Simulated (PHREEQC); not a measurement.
Part of a PHREEQC output (ion-association model, phreeqc.dat) (species under 1e-09 mol/kgw left out):

```
Initial solution 1.

-----------------------------Solution composition------------------------------

	Elements           Molality       Moles

	Cl                2.600e-03   2.600e-03
	Cu(2)             2.000e-01   2.000e-01
	K                 2.600e-03   2.600e-03
	S(6)              2.000e-01   2.000e-01

----------------------------Description of solution----------------------------

                                       pH  =   4.176      Charge balance
                                       pe  =   4.000
    Specific Conductance (µS/cm,  50°C)  = 22219
                        Density (g/cm³)  =   1.01868
                               Volume (L)  =   1.01319
                        Activity of water  =   0.995
                 Ionic strength (mol/kgw)  =   3.755e-01
                       Mass of water (kg)  =   1.000e+00
                 Total alkalinity (eq/kg)  =   2.794e-11
                       Temperature (°C)  =  50.00
                  Electrical balance (eq)  =  -2.436e-09
 Percent error, 100*(Cat-|An|)/(Cat+|An|)  =  -0.00
                               Iterations  =  11
                                  Total H  = 1.110133e+02
                                  Total O  = 5.630663e+01

----------------------------Distribution of species----------------------------

                                               Log       Log       Log    mole V
   Species          Molality    Activity  Molality  Activity     Gamma  cm³/mol

   H+              8.702e-05   6.669e-05    -4.060    -4.176    -0.116      0.00
   OH-             1.268e-09   8.166e-10    -8.897    -9.088    -0.191     -2.70
   H2O             5.551e+01   9.949e-01     1.744    -0.002     0.000     18.23
Cl            2.600e-03
   Cl-             2.169e-03   1.427e-03    -2.664    -2.846    -0.182     18.88
   CuCl+           4.309e-04   2.844e-04    -3.366    -3.546    -0.180     -3.07
   CuCl2           2.565e-07   2.796e-07    -6.591    -6.553     0.038     52.33
Cu(2)         2.000e-01
   CuSO4           1.061e-01   1.157e-01    -0.974    -0.937     0.038     15.38
   Cu+2            9.302e-02   2.394e-02    -1.031    -1.621    -0.589    -25.79
   CuCl+           4.309e-04   2.844e-04    -3.366    -3.546    -0.180     -3.07
   Cu2(OH)2+2      2.056e-04   5.513e-05    -3.687    -4.259    -0.572     (0)
   CuOH+           5.412e-06   3.572e-06    -5.267    -5.447    -0.180     (0)
   CuCl2           2.565e-07   2.796e-07    -6.591    -6.553     0.038     52.33
   Cu(OH)2         1.021e-07   1.113e-07    -6.991    -6.953     0.038     (0)
K             2.600e-03
   K+              2.170e-03   1.416e-03    -2.664    -2.849    -0.186     10.09
   KSO4-           4.300e-04   3.003e-04    -3.367    -3.522    -0.156     35.03
S(6)          2.000e-01
   CuSO4           1.061e-01   1.157e-01    -0.974    -0.937     0.038     15.38
   SO4-2           9.310e-02   2.019e-02    -1.031    -1.695    -0.664     18.84
   KSO4-           4.300e-04   3.003e-04    -3.367    -3.522    -0.156     35.03
   HSO4-           3.297e-04   2.373e-04    -3.482    -3.625    -0.143     41.90

------------------------------Saturation indices-------------------------------

  Phase               SI** log IAP   log K(323 K,   1 atm)

  H2(g)           -16.47    -19.60   -3.14  H2
  H2O(g)           -0.92     -0.00    0.92  H2O
  O2(g)           -42.71    -45.74   -3.03  O2
  Sylvite          -6.71     -5.69    1.02  KCl

**For a gas, SI = log10(fugacity). Fugacity = pressure * phi / 1 atm.
  For ideal gases, phi = 1.
```

Question: What share of the K does its main species hold, and what mean charge does dissolved K carry?

Answer: K+ holds 83 % of the K; over all its species the charge per K is 0.67.

Precipitation was switched off in this run. Constants without temperature data keep their 25 °C values here. Rows of some solids may be left out of the saturation table. The pe isn't typed and stays at its default of 4, so the indices of metals, sulfur and redox gases mean little. Solids whose constants lack an enthalpy keep their 25 °C log K in the table.
